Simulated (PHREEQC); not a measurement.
Dissolve 0.38 mol H2SO4 and 0.24 mol NaCl per kg of water at 75 °C. Closed to the air; pH follows from the charge balance.

All values are PHREEQC results (Pitzer model, pitzer.dat), not measurements.

Give the saturation index SI = log(IAP/K) of Halite (NaCl), Mirabilite (Na2SO4:10H2O), before anything precipitates. Which could form?

Halite -3.21; Mirabilite -4.56. All of them are undersaturated. (pH 0.47.)

Constants without temperature data keep their 25 °C values here.

A positive SI says that a solid can form, not how fast.
